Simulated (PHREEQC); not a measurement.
Part of a PHREEQC output (ion-association model, wateq4f.dat) (species under 1e-09 mol/kgw left out):

```
Initial solution 1.

-----------------------------Solution composition------------------------------

	Elements           Molality       Moles

	Cl                6.180e-01   6.180e-01
	Fe(3)             1.900e-01   1.900e-01
	Na                1.040e-01   1.040e-01
	Ni                2.400e-02   2.400e-02
	S(6)              5.208e-02   5.208e-02

----------------------------Description of solution----------------------------

                                       pH  =   2.048      Charge balance
                                       pe  =   4.000
                        Activity of water  =   0.986
                 Ionic strength (mol/kgw)  =   6.941e-01
                       Mass of water (kg)  =   1.000e+00
                 Total alkalinity (eq/kg)  =  -3.802e-01
                       Temperature (°C)  =  20.00
                  Electrical balance (eq)  =  -1.312e-10
 Percent error, 100*(Cat-|An|)/(Cat+|An|)  =  -0.00
                               Iterations  =  11
                                  Total H  = 1.110429e+02
                                  Total O  = 5.572967e+01

----------------------------Distribution of species----------------------------

                                               Log       Log       Log    mole V
   Species          Molality    Activity  Molality  Activity     Gamma  cm³/mol

   H+              1.184e-02   8.946e-03    -1.926    -2.048    -0.122      0.00
   H2O             5.551e+01   9.864e-01     1.744    -0.006     0.000     18.05
Cl            6.180e-01
   Cl-             4.660e-01   2.906e-01    -0.332    -0.537    -0.205     (0)
   FeCl+2          7.794e-02   1.511e-02    -1.108    -1.821    -0.713     (0)
   FeCl2+          3.069e-02   2.304e-02    -1.513    -1.638    -0.125     (0)
   NiCl+           4.685e-03   3.517e-03    -2.329    -2.454    -0.125     (0)
   NiCl2           3.163e-03   3.711e-03    -2.500    -2.431     0.069     (0)
   FeCl3           5.706e-04   6.694e-04    -3.244    -3.174     0.069     (0)
Fe(3)         1.900e-01
   FeCl+2          7.794e-02   1.511e-02    -1.108    -1.821    -0.713     (0)
   FeSO4+          3.811e-02   2.528e-02    -1.419    -1.597    -0.178     (0)
   FeCl2+          3.069e-02   2.304e-02    -1.513    -1.638    -0.125     (0)
   Fe+3            2.528e-02   2.022e-03    -1.597    -2.694    -1.097     (0)
   FeOH+2          5.507e-03   1.067e-03    -2.259    -2.972    -0.713     (0)
   Fe2(OH)2+4      3.719e-03   3.782e-05    -2.430    -4.422    -1.993     (0)
   FeHSO4+2        1.918e-03   6.091e-04    -2.717    -3.215    -0.498     (0)
   Fe(SO4)2-       9.217e-04   6.919e-04    -3.035    -3.160    -0.125     (0)
   FeCl3           5.706e-04   6.694e-04    -3.244    -3.174     0.069     (0)
   Fe3(OH)4+5      5.273e-04   4.060e-07    -3.278    -6.392    -3.114     (0)
   Fe(OH)2+        4.756e-05   3.213e-05    -4.323    -4.493    -0.170     (0)
Na            1.040e-01
   Na+             1.033e-01   7.326e-02    -0.986    -1.135    -0.149     (0)
   NaSO4-          6.715e-04   4.537e-04    -3.173    -3.343    -0.170     (0)
Ni            2.400e-02
   Ni+2            1.517e-02   4.818e-03    -1.819    -2.317    -0.498     (0)
   NiCl+           4.685e-03   3.517e-03    -2.329    -2.454    -0.125     (0)
   NiCl2           3.163e-03   3.711e-03    -2.500    -2.431     0.069     (0)
   NiSO4           9.780e-04   1.148e-03    -3.010    -2.940     0.069     (0)
   Ni(SO4)2-2      2.587e-07   8.215e-08    -6.587    -7.085    -0.498     (0)
S(6)          5.208e-02
   FeSO4+          3.811e-02   2.528e-02    -1.419    -1.597    -0.178     (0)
   SO4-2           7.019e-03   1.276e-03    -2.154    -2.894    -0.740     (0)
   FeHSO4+2        1.918e-03   6.091e-04    -2.717    -3.215    -0.498     (0)
   HSO4-           1.541e-03   9.974e-04    -2.812    -3.001    -0.189     (0)
   NiSO4           9.780e-04   1.148e-03    -3.010    -2.940     0.069     (0)
   Fe(SO4)2-       9.217e-04   6.919e-04    -3.035    -3.160    -0.125     (0)
   NaSO4-          6.715e-04   4.537e-04    -3.173    -3.343    -0.170     (0)
   Ni(SO4)2-2      2.587e-07   8.215e-08    -6.587    -7.085    -0.498     (0)

------------------------------Saturation indices-------------------------------

  Phase               SI** log IAP   log K(293 K,   1 atm)

  Bunsenite       -10.98      1.77   12.75  NiO
  Fe(OH)2.7Cl.3     5.70      2.66   -3.04  Fe(OH)2.7Cl0.3
  Fe(OH)3(a)       -1.46      3.43    4.89  Fe(OH)3
  Goethite          4.26      3.44   -0.82  FeOOH
  H2(g)           -12.10    -15.22   -3.13  H2
  H2O(g)           -1.65     -0.01    1.64  H2O
  Halite           -3.24     -1.67    1.57  NaCl
  Hematite         10.51      6.88   -3.62  Fe2O3
  Jarosite-Na       2.08     -2.75   -4.83  NaFe3(SO4)2(OH)6
  JarositeH         1.03     -3.67   -4.70  (H3O)Fe3(SO4)2(OH)6
  Maghemite         0.50      6.88    6.39  Fe2O3
  Mirabilite       -3.87     -5.22   -1.35  Na2SO4:10H2O
  Morenosite       -2.86     -5.25   -2.40  NiSO4:7H2O
  Ni(OH)2          -8.65      1.77   10.42  Ni(OH)2
  Ni4(OH)6SO4     -31.91      0.09   32.00  Ni4(OH)6SO4
  O2(g)           -60.73    -63.58   -2.85  O2
  Retgersite       -3.19     -5.25   -2.05  NiSO4:6H2O
  Thenardite       -4.99     -5.16   -0.17  Na2SO4

**For a gas, SI = log10(fugacity). Fugacity = pressure * phi / 1 atm.
  For ideal gases, phi = 1.
```

Problem. What share of the Fe does its main species hold, and what mean charge does dissolved Fe carry?

Solution. FeCl+2 holds 41 % of the Fe; over all its species the charge per Fe is 1.75.

This is a speciation only: nothing precipitates in the calculation. Examples of supersaturated solids here: Jarosite-Na, Hematite (slow to form). Others may be too. Rows of some solids may be left out of the saturation table. The pe isn't typed and stays at its default of 4, so the indices of metals, sulfur and redox gases mean little.
